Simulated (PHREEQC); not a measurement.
Predominance of Mn at 25 °C: total Mn 0.004 mol/kgw, in an inert sodium salt; pH is set by adding NaOH or an inert acid, and the ionic strength runs from 0.12 to 0.27 mol/kgw over the map. No CO2 enters from the air. The second axis is pe, inside the stability field of water, with full redox equilibrium. Solids allowed: Pyrochroite, Pyrolusite, Manganite, Hausmannite, Bixbyite. Others were left out.  Each point names the form that holds most of the Mn.

The numbers come from PHREEQC with the ion-association model, wateq4f.dat.

Which form predominates at each of these points? (1) pH 11, pe 7 (Eh 0.41 V); (2) pH 10, pe 3 (Eh 0.18 V); (3) pH 5, pe 1 (Eh 0.06 V); (4) pH 13, pe 0 (Eh 0.00 V); (5) pH 9, pe 9 (Eh 0.53 V); (6) pH 12, pe -9 (Eh -0.53 V).

(1) Pyrolusite (solid); (2) Hausmannite (solid); (3) Mn+2; (4) Hausmannite (solid); (5) Pyrolusite (solid); (6) Pyrochroite (solid).

Phases and species missing from the database can't appear, and slow reactions may keep a real system off this map.
